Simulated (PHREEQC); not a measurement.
PHREEQC input (ion-association model, phreeqc.dat):

```
SOLUTION 1
  temp 65
  units mol/kgw
  pH 7 charge
  S(6) 0.0336
  Al 0.022
  Cl 0.1013
  Ca 0.00065
  Na 0.0012
END
```

Output:

```
Initial solution 1.

-----------------------------Solution composition------------------------------

	Elements           Molality       Moles

	Al                2.200e-02   2.200e-02
	Ca                6.500e-04   6.500e-04
	Cl                1.013e-01   1.013e-01
	Na                1.200e-03   1.200e-03
	S(6)              3.360e-02   3.360e-02

----------------------------Description of solution----------------------------

                                       pH  =   1.201      Charge balance
                                       pe  =   4.000
    Specific Conductance (µS/cm,  65°C)  = 62280
                        Density (g/cm³)  =   0.98581
                               Volume (L)  =   1.02207
                        Activity of water  =   0.996
                 Ionic strength (mol/kgw)  =   1.686e-01
                       Mass of water (kg)  =   1.000e+00
                 Total alkalinity (eq/kg)  =  -1.000e-01
                       Temperature (°C)  =  65.00
                  Electrical balance (eq)  =   4.929e-10
 Percent error, 100*(Cat-|An|)/(Cat+|An|)  =   0.00
                               Iterations  =  12
                                  Total H  = 1.111125e+02
                                  Total O  = 5.564063e+01

----------------------------Distribution of species----------------------------

                                               Log       Log       Log    mole V
   Species          Molality    Activity  Molality  Activity     Gamma  cm³/mol

   H+              7.953e-02   6.300e-02    -1.099    -1.201    -0.101      0.00
   OH-             2.826e-12   1.987e-12   -11.549   -11.702    -0.153     -3.37
   H2O             5.551e+01   9.961e-01     1.744    -0.002     0.000     18.37
Al            2.200e-02
   Al+3            1.217e-02   1.494e-03    -1.915    -2.826    -0.911    -43.41
   AlSO4+          9.296e-03   6.736e-03    -2.032    -2.172    -0.140     (0)
   Al(SO4)2-       3.125e-04   2.264e-04    -3.505    -3.645    -0.140     (0)
   AlHSO4+2        2.180e-04   6.418e-05    -3.662    -4.193    -0.531     (0)
   AlOH+2          8.590e-06   2.595e-06    -5.066    -5.586    -0.520    -28.38
   Al(OH)2+        6.869e-09   5.092e-09    -8.163    -8.293    -0.130     (0)
   Al(OH)3         1.072e-13   1.114e-13   -12.970   -12.953     0.017     (0)
   Al(OH)4-        1.158e-17   8.389e-18   -16.936   -17.076    -0.140     (0)
Ca            6.500e-04
   Ca+2            5.714e-04   1.770e-04    -3.243    -3.752    -0.509    -17.24
   CaHSO4+         4.302e-05   3.169e-05    -4.366    -4.499    -0.133     (0)
   CaSO4           3.560e-05   3.701e-05    -4.449    -4.432     0.017      8.45
   CaOH+           6.304e-16   4.644e-16   -15.200   -15.333    -0.133     (0)
Cl            1.013e-01
   Cl-             1.013e-01   7.201e-02    -0.994    -1.143    -0.148     18.42
H(0)          3.804e-14
   H2              1.902e-14   1.978e-14   -13.721   -13.704     0.017     28.58
Na            1.200e-03
   Na+             1.193e-03   8.820e-04    -2.923    -3.055    -0.131      0.29
   NaSO4-          6.730e-06   4.989e-06    -5.172    -5.302    -0.130     14.86
   NaOH            1.686e-25   1.753e-25   -24.773   -24.756     0.017     (0)
O(0)          0.000e+00
   O2              0.000e+00   0.000e+00   -53.611   -53.594     0.017     32.59
S(6)          3.360e-02
   HSO4-           2.022e-02   1.490e-02    -1.694    -1.827    -0.133     41.89
   AlSO4+          9.296e-03   6.736e-03    -2.032    -2.172    -0.140     (0)
   SO4-2           3.155e-03   9.025e-04    -2.501    -3.045    -0.544     17.94
   Al(SO4)2-       3.125e-04   2.264e-04    -3.505    -3.645    -0.140     (0)
   AlHSO4+2        2.180e-04   6.418e-05    -3.662    -4.193    -0.531     (0)
   CaHSO4+         4.302e-05   3.169e-05    -4.366    -4.499    -0.133     (0)
   CaSO4           3.560e-05   3.701e-05    -4.449    -4.432     0.017      8.45
   NaSO4-          6.730e-06   4.989e-06    -5.172    -5.302    -0.130     14.86

------------------------------Saturation indices-------------------------------

  Phase               SI** log IAP   log K(338 K,   1 atm)

  Al(OH)3(a)       -7.73      0.77    8.50  Al(OH)3
  Gibbsite         -5.36      0.77    6.13  Al(OH)3
  Gypsum           -2.13     -6.80   -4.67  CaSO4:2H2O
  H2(g)           -10.57    -13.70   -3.14  H2
  H2O(g)           -0.61     -0.00    0.61  H2O
  Halite           -5.80     -4.20    1.60  NaCl
  O2(g)           -50.52    -53.59   -3.08  O2

**For a gas, SI = log10(fugacity). Fugacity = pressure * phi / 1 atm.
  For ideal gases, phi = 1.
```

Precipitation was switched off in this run. Complexes and solids missing from the database can't appear. Constants without temperature data keep their 25 °C values here. Rows of some solids may be left out of the saturation table. The pe isn't typed and stays at its default of 4, so the indices of metals, sulfur and redox gases mean little. The printed conductance leaves out ions that have no diffusion coefficient in the database. Solids whose constants lack an enthalpy keep their 25 °C log K in the table.
